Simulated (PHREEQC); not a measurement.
TMAH is added in steps, without added water, to 1 kg of water holding 40 mmol/kgw H3AsO4, 7.4 mmol/kgw NaOH and 5.3 mmol/kgw CaCl2, at 25 °C. Oxygen is held at 0.21 atm. No CO2 enters from the air. Nothing may precipitate in this run.

Base run: PHREEQC, ion-association model, wateq4f.dat. Each further column changes one thing. The table gives pH.

```json
[
 {"TMAH added (mol)": "0", "base": "2.09", "metal-ligand complexes left out": "2.09", "all activity coefficients set to 1": "2.10", "Debye-Hückel limiting law": "2.09", "Davies equation for every ion": "2.09"},
 {"TMAH added (mol)": "0.01225", "base": "2.40", "metal-ligand complexes left out": "2.40", "all activity coefficients set to 1": "2.44", "Debye-Hückel limiting law": "2.40", "Davies equation for every ion": "2.41"},
 {"TMAH added (mol)": "0.03062", "base": "3.57", "metal-ligand complexes left out": "3.57", "all activity coefficients set to 1": "3.64", "Debye-Hückel limiting law": "3.55", "Davies equation for every ion": "3.57"},
 {"TMAH added (mol)": "0.04288", "base": "6.40", "metal-ligand complexes left out": "6.40", "all activity coefficients set to 1": "6.70", "Debye-Hückel limiting law": "6.28", "Davies equation for every ion": "6.40"},
 {"TMAH added (mol)": "0.05513", "base": "6.95", "metal-ligand complexes left out": "6.95", "all activity coefficients set to 1": "7.27", "Debye-Hückel limiting law": "6.78", "Davies equation for every ion": "6.95"},
 {"TMAH added (mol)": "0.06738", "base": "7.64", "metal-ligand complexes left out": "7.64", "all activity coefficients set to 1": "7.98", "Debye-Hückel limiting law": "7.44", "Davies equation for every ion": "7.64"},
 {"TMAH added (mol)": "0.08575", "base": "10.69", "metal-ligand complexes left out": "10.69", "all activity coefficients set to 1": "11.24", "Debye-Hückel limiting law": "10.26", "Davies equation for every ion": "10.69"},
 {"TMAH added (mol)": "0.098", "base": "11.16", "metal-ligand complexes left out": "11.16", "all activity coefficients set to 1": "11.67", "Debye-Hückel limiting law": "10.68", "Davies equation for every ion": "11.16"}
]
```

In at least one series the solution becomes supersaturated in solids that the run did not let form, among them Ca3(AsO4)2:4w. (CH3)4N+ isn't in the database: it is added as a free cation with an ion size of 4 Å. The database has no arsenate complexes of Ca.
